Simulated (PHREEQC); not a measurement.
0.27 g of hydrous ferric oxide (600 m²/g; 0.2 weak and 0.005 strong sites per Fe, Dzombak-Morel constants, diffuse double layer) in 1 kg of water with 0.05 mol/kgw of an inert sodium salt and 3.9e-06 mol NaAsO2, at 25 °C; the pH is set by adding NaOH or the inert anion's acid. The system is closed to oxygen. No CO2 enters from the air. No solid was allowed to form.

Equilibrium calculation in PHREEQC: ion-association model, wateq4f.dat.

| pH | As sorbed (%) | surface charge σ (C/m²) | surface potential ψ (mV) |
|---|---|---|---|
| 4 | 97.0 | 0.293 | 159 |
| 4.38 | 98.0 | 0.251 | 152 |
| 4.75 | 98.5 | 0.209 | 142 |
| 5.12 | 98.8 | 0.167 | 131 |
| 5.5 | 99.0 | 0.130 | 118 |
| 5.88 | 99.1 | … | 104 |
| 6.25 | 99.1 | 0.072 | 89 |
| 6.62 | 99.1 | 0.051 | 73 |
| 7 | 99.2 | 0.034 | 55 |
| 7.38 | 99.2 | 0.021 | 37 |
| 7.75 | 99.1 | 0.010 | 18 |
| 8.12 | 99.1 | … | -1 |
| 8.5 | 99.0 | -0.010 | -20 |
| 8.88 | 98.6 | -0.022 | -39 |
| 9.25 | 97.9 | -0.035 | -57 |
| 9.62 | 96.1 | … | -74 |
| 10 | 91.9 | -0.074 | -90 |

Question: Some entries are withheld; supply them.

Answer: 
- 5.88, surface charge σ (C/m²): 0.098
- 8.12, surface charge σ (C/m²): 0.000
- 9.62, surface charge σ (C/m²): -0.052

Species that the database lacks are ignored.
